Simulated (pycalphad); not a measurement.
# Phase fractions of Si-70.97Al-23.56Cu (wt.%)

CALPHAD calculation (pycalphad, COST 507 light-alloy database (1999)), 1 atm. The data set is of 1999 and partly superseded. Not assessed as a whole: an extrapolation from subsystems, which can miss ternary compounds. Phase fractions are per mole of atoms.

```
T (°C)  liquid    fcc  ALCU_THETA  diamond (Si)
------  ------  -----  ----------  ------------
577      1.000      -           -             -
502          -  0.621       0.324         0.055
427          -  0.602       0.339         0.059
352          -  0.595       0.345         0.060
277          -  0.592       0.347         0.061
```

Database names, with the compositions (at.%) that they take in these runs: ALCU_THETA: Al 67 Cu 32.
